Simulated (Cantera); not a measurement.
Cantera with NASA thermochemical tables; ideal gases at 1 bar, condensed phases pure. Values are per mole of reaction as written; species without (g) are pure solids or liquids, kept so even where they would boil at 1 bar.

3 H₂(g) + 2 FeCl₃ ⇌ 6 HCl(g) + 2 Fe

```tsv
T (K)	ΔH° (kJ)	ΔS° (J/K)	ΔG° (kJ)	log10 K	condensed phases
300	244.9	499.0	95.2	-16.57	FeCl₃(s), Fe(α)
525	…	…	…	…	FeCl₃(s), Fe(α)
550	225.8	454.3	-24.0	2.28	FeCl₃(s), Fe(α)
575	223.5	450.1	-35.3	3.21	FeCl₃(s), Fe(α)
600	134.5	296.0	-43.1	3.75	FeCl₃(l), Fe(α)
625	131.7	291.3	-50.4	4.21	FeCl₃(l), Fe(α)
650	128.8	286.9	-57.7	4.63	FeCl₃(l), Fe(α)
675	126.1	282.8	-64.8	5.01	FeCl₃(l), Fe(α)
700	123.4	278.8	-71.8	5.36	FeCl₃(l), Fe(α)
725	…	…	…	…	FeCl₃(l), Fe(α)
750	118.1	271.5	-85.5	5.96	FeCl₃(l), Fe(α)
775	…	…	…	…	FeCl₃(l), Fe(α)
```

Question: Complete the blanks.

Answer: 
- 525, ΔH° (kJ): 228.2
- 525, ΔS° (J/K): 458.7
- 525, ΔG° (kJ): -12.6
- 525, log10 K: 1.25
- 725, ΔH° (kJ): 120.7
- 725, ΔS° (J/K): 275.0
- 725, ΔG° (kJ): -78.7
- 725, log10 K: 5.67
- 775, ΔH° (kJ): 115.5
- 775, ΔS° (J/K): 268.1
- 775, ΔG° (kJ): -92.3
- 775, log10 K: 6.22
